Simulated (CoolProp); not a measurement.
The fluid at 377.95 K and 2.17 MPa (gas) is heated at constant pressure to 398.7 K. The same conditions are run with several fluids, on thermodynamics alone (safety and materials aside).

The numbers come from the reference Helmholtz-energy equation of state of each fluid (sulfur dioxide: Gao 2016; CH3F (R41): Lemmon 2006; R125: Lemmon 2005; R1123: Akasaka 2020; R227EA: Lemmon 2016) in CoolProp.

Problem. Rank sulfur dioxide, CH3F (R41), R125, R1123, R227EA by heat (kJ/kg), highest first.

Solution. CH3F (R41) (29.5), R227EA (24.0), R1123 (22.2), R125 (21.2), sulfur dioxide (19.2)

| fluid | final density (kg/m³) |
|---|---|
| sulfur dioxide | 48.8 |
| CH3F (R41) | 23.9 |
| R125 | 89.4 |
| R1123 | 59.0 |
| R227EA | 146 |
